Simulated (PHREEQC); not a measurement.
HF is added in steps, without added water, to 1 kg of water holding 0.0017 mol H3AsO3, at 25 °C. The system is closed to oxygen. No CO2 enters from the air. Solids allowed: Arsenolite. Others were left out.

Base run: PHREEQC, ion-association model, wateq4f.dat. Each further column changes one thing. The table gives F- (mol/kgw).

| HF added (mol) | base | 0.00036 mol/kgw NaF added | H3AsO3 replaced by NaAsO2 at the same molality | diluted 5-fold with water | no solid may form |
|---|---|---|---|---|---|
| 0 | 0 | 0.000359 | 0 | 0 | 0 |
| 0.000225 | 0.000179 | 0.000492 | 0.000225 | 0.000179 | 0.000179 |
| 0.00045 | 0.000311 | 0.000602 | 0.000450 | 0.000311 | 0.000311 |
| 0.000675 | 0.000421 | 0.000698 | 0.000674 | 0.000420 | 0.000421 |
| 0.0009 | 0.000517 | 0.000785 | 0.000899 | 0.000517 | 0.000517 |
| 0.001125 | 0.000604 | 0.000864 | 0.00112 | 0.000603 | 0.000604 |
| 0.00135 | 0.000683 | 0.000938 | 0.00135 | 0.000683 | 0.000683 |
| 0.001575 | 0.000757 | 0.00101 | 0.00157 | 0.000757 | 0.000757 |
| 0.0018 | 0.000826 | 0.00107 | 0.00173 | 0.000826 | 0.000826 |
| 0.002025 | 0.000892 | 0.00113 | 0.00179 | 0.000891 | 0.000892 |
| 0.00225 | 0.000954 | 0.00119 | 0.00185 | 0.000953 | 0.000954 |
| 0.002475 | 0.00101 | 0.00125 | 0.00191 | 0.00101 | 0.00101 |
| 0.0027 | 0.00107 | 0.00130 | 0.00196 | 0.00107 | 0.00107 |
